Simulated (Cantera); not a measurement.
Standard-state values (1 bar) from the NASA 1993 polynomials, evaluated with Cantera. Values are per mole of reaction as written; species without (g) are pure solids or liquids, kept so even where they would boil at 1 bar.

Question: Between 623 and 773 K, where is each reaction favourable under standard conditions?
- 4 H₂(g) + 2 N(g) + MgCl₂(g) → Mg(g) + 2 NH₄Cl

Answer: 
- 4 H₂(g) + 2 N(g) + MgCl₂(g) → Mg(g) + 2 NH₄Cl: ΔG° is -559 kJ at 623 K and -446 kJ at 773 K; it stays negative (K > 1). ΔH° is -1024 kJ and ΔS° -747 J/K at 773 K.
